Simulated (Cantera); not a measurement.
A perfectly stirred reactor is fed with 5.00 % C₂H₄, 20.0 % O₂, 75.0 % N₂, equivalence ratio 0.75, at 4.93 atm; it is adiabatic with a 400 K inlet, and is followed from long to short residence time, starting on the burning branch (τ in s: 0.48, 0.19, 0.074, 0.029, 0.011, 0.0045, 0.0018, 0.0007, 0.00027, 0.00011, 4.2e-05).

Detailed kinetics in Cantera: GRI-Mech 3.0 (53 species, 325 reactions). GRI-Mech 3.0 was tuned for natural gas; its chemistry of ethylene as a main component is partial and can be far from experiment.

x: mole fraction; the columns are a selection and need not sum to one.

```
τ (s)    T (K)  x C₂H₄    x O₂   x CO₂     x OH   x CH₂CO
-------  -----  ------  ------  ------  -------  --------
0.48      2166       ?  0.0481  0.0989  0.00201   3.75e-8
0.19      2168       ?  0.0487  0.0988  0.00205   9.38e-8
0.074     2169       ?  0.0492  0.0987  0.00212   2.38e-7
0.029     2168       ?  0.0496  0.0985  0.00224   5.96e-7
0.011     2164       ?  0.0500  0.0980  0.00249   1.51e-6
0.0045    2154       ?  0.0504  0.0971  0.00291   3.48e-6
0.0018    2136       ?  0.0510  0.0953  0.00356   7.89e-6
0.00070   2105       ?  0.0522  0.0923  0.00439   1.75e-5
0.00027   2057       ?  0.0542  0.0876  0.00524   3.76e-5
0.00011   1991       ?  0.0572  0.0810  0.00585   7.50e-5
4.2e-5    1891       ?  0.0628  0.0702  0.00586  0.000162
```

### Question
Fill in the missing entries.

### Answer

- 0.48, x C₂H₄: 1.42e-7
- 0.19, x C₂H₄: 3.50e-7
- 0.074, x C₂H₄: 8.64e-7
- 0.029, x C₂H₄: 2.06e-6
- 0.011, x C₂H₄: 4.78e-6
- 0.0045, x C₂H₄: 9.58e-6
- 0.0018, x C₂H₄: 1.82e-5
- 0.00070, x C₂H₄: 3.39e-5
- 0.00027, x C₂H₄: 6.37e-5
- 0.00011, x C₂H₄: 0.000121
- 4.2e-5, x C₂H₄: 0.000279
